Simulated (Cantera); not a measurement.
**Formation from one mole of Cl2**

Cantera with NASA thermochemical tables; ideal gases at 1 bar, condensed phases pure. Values are per mole of reaction as written; species without (g) are pure solids or liquids, kept so even where they would boil at 1 bar.

Pb + Cl2(g) = PbCl2

| T (K) | ΔH° (kJ) | ΔS° (J/K) | ΔG° (kJ) | log10 K | condensed phases |
|---|---|---|---|---|---|
| 300 | -359.4 | -151.8 | -313.8 | 54.64 | Pb(s), PbCl2(s) |
| 350 | -358.6 | -149.2 | -306.3 | 45.71 | Pb(s), PbCl2(s) |
| 400 | -357.7 | -147.0 | -298.9 | 39.03 | Pb(s), PbCl2(s) |
| 450 | -356.9 | -145.0 | -291.6 | 33.85 | Pb(s), PbCl2(s) |
| 500 | -356.0 | -143.1 | -284.4 | 29.71 | Pb(s), PbCl2(s) |
| 550 | -355.0 | -141.3 | -277.3 | 26.34 | Pb(s), PbCl2(s) |
| 600 | -354.1 | -139.7 | -270.3 | 23.53 | Pb(s), PbCl2(s) |
| 650 | -357.9 | -146.1 | -262.9 | 21.13 | Pb(l), PbCl2(s) |
| 700 | -356.9 | -144.6 | -255.7 | 19.08 | Pb(l), PbCl2(s) |
| 750 | -355.8 | -143.0 | -248.5 | 17.31 | Pb(l), PbCl2(s) |
| 800 | -332.2 | -112.6 | -242.1 | 15.81 | Pb(l), PbCl2(l) |

0.6667 Fe + Cl2(g) = 0.3333 Fe2Cl6(g)

```
T (K)  ΔH° (kJ)  ΔS° (J/K)  ΔG° (kJ)  log10 K
-----  --------  ---------  --------  -------
300      -218.1      -62.3    -199.4    34.72
350      -217.8      -61.2    -196.3    29.30
400      -217.5      -60.4    -193.3    25.24
450      -217.2      -59.8    -190.3    22.09
500      -217.0      -59.4    -187.3    19.57
550      -216.8      -59.1    -184.4    17.51
600      -216.7      -58.9    -181.4    15.79
650      -216.6      -58.7    -178.5    14.34
700      -216.6      -58.6    -175.5    13.10
750      -216.6      -58.6    -172.6    12.02
800      -216.6      -58.6    -169.7    11.08
```

2 Na + Cl2(g) = 2 NaCl

| T (K) | ΔH° (kJ) | ΔS° (J/K) | ΔG° (kJ) | log10 K | condensed phases |
|---|---|---|---|---|---|
| 300 | -822.2 | -181.4 | -767.8 | 133.69 | Na(s), NaCl(s) |
| 350 | -821.8 | -179.9 | -758.8 | 113.24 | Na(s), NaCl(s) |
| 400 | -826.7 | -193.1 | -749.4 | 97.86 | Na(l), NaCl(s) |
| 450 | -826.3 | -192.2 | -739.8 | 85.87 | Na(l), NaCl(s) |
| 500 | -825.8 | -191.3 | -730.2 | 76.28 | Na(l), NaCl(s) |
| 550 | -825.2 | -190.2 | -720.7 | 68.44 | Na(l), NaCl(s) |
| 600 | -824.6 | -189.0 | -711.2 | 61.91 | Na(l), NaCl(s) |
| 650 | -823.8 | -187.7 | -701.8 | 56.39 | Na(l), NaCl(s) |
| 700 | -822.9 | -186.4 | -692.4 | 51.67 | Na(l), NaCl(s) |
| 750 | -821.9 | -185.0 | -683.1 | 47.58 | Na(l), NaCl(s) |
| 800 | -820.8 | -183.6 | -673.9 | 44.00 | Na(l), NaCl(s) |

0.6667 Fe + Cl2(g) = 0.6667 FeCl3

```
T (K)  ΔH° (kJ)  ΔS° (J/K)  ΔG° (kJ)  log10 K  condensed phases
-----  --------  ---------  --------  -------  ----------------
300      -266.2     -146.3    -222.3    38.71   Fe(α), FeCl3(s)
350      -265.5     -144.1    -215.1    32.10   Fe(α), FeCl3(s)
400      -264.7     -142.0    -207.9    27.15   Fe(α), FeCl3(s)
450      -263.8     -139.8    -200.9    23.32   Fe(α), FeCl3(s)
500      -262.7     -137.4    -194.0    20.26   Fe(α), FeCl3(s)
550      -261.5     -135.1    -187.1    17.77   Fe(α), FeCl3(s)
600      -231.3      -82.9    -181.6    15.81   Fe(α), FeCl3(l)
650      -229.8      -80.4    -177.5    14.26   Fe(α), FeCl3(l)
700      -228.3      -78.2    -173.5    12.95   Fe(α), FeCl3(l)
750      -226.8      -76.2    -169.7    11.82   Fe(α), FeCl3(l)
800      -225.4      -74.3    -165.9    10.83   Fe(α), FeCl3(l)
```
